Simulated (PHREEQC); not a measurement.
Spent oxide etchant

Make-up at 25 °C: 0.26 mol/kgw NH4HF2, 0.0028 mol/kgw (NH4)2SiF6 and 0.00038 mol/kgw H3PO4. It is in equilibrium with CO2 at log p = -3.4 (atm). Otherwise closed; pH follows from the charge balance.

Model: ion-association model, wateq4f.dat, run in PHREEQC.

Each row changes one thing in this solution. No solid was allowed to form.

```
case                                 pH  ionic strength (mol/kgw)  F- (mol/kgw)  HF (mol/kgw)  HF2- (mol/kgw)  H2F2 (mol/kgw)  SI of Quartz (SiO2)
---------------------------------  ----  ------------------------  ------------  ------------  --------------  --------------  -------------------
as made                            3.19                     0.269         0.179         0.111          0.0810          0.0339               -11.09
NH4HF2 from 0.26 to 0.026 mol/kgw  3.16                    0.0352        0.0244        0.0212         0.00200         0.00118                -6.28
temperature from 25 to 55 °C       3.31                     0.269         0.162         0.131          0.0985          0.0152                -9.62
diluted 100-fold with water        3.32                       [?]       0.00308           [?]         2.43e-5         1.10e-5                  [?]
temperature from 25 to 85 °C       3.51                     0.269         0.157         0.146           0.103         0.00546                -8.15
```

**Question.** Some entries are withheld; supply them.

**Answer.** 
- diluted 100-fold with water, ionic strength (mol/kgw): 0.00319
- diluted 100-fold with water, HF (mol/kgw): 0.00206
- diluted 100-fold with water, SI of Quartz (SiO2): -2.34

Species that the database lacks are ignored. wateq4f.dat counts part of the HF as a dimer, H2F2, which phreeqc.dat doesn't know; its constant is uncertain. H3PO4, which wateq4f.dat lacks, is added to it with the constant of phreeqc.dat. At this temperature some constants are extrapolated from 25 °C, and those without enthalpy data are left unchanged. SiF6-2 is the database's only silicon fluoride.
